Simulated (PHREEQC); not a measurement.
Alkaline etch or developer: an equilibrium model

Make-up at 30 °C: 0.21 mol/kgw KOH, 0.067 mol/kgw Na2CO3 and 0.026 mol/kgw AlCl3. Closed to the air; pH follows from the charge balance.

Computed with PHREEQC (ion-association model, phreeqc.dat).

Question: Give the saturation index SI = log(IAP/K) of Al(OH)3(a) (Al(OH)3), Gibbsite (Al(OH)3), Halite (NaCl), Sylvite (KCl), before anything precipitates. Which could form?

Answer: Al(OH)3(a) -2.75; Gibbsite -0.10; Halite -3.96; Sylvite -3.06. All of them are undersaturated. (pH 12.68.)

A positive SI says that a solid can form, not how fast.
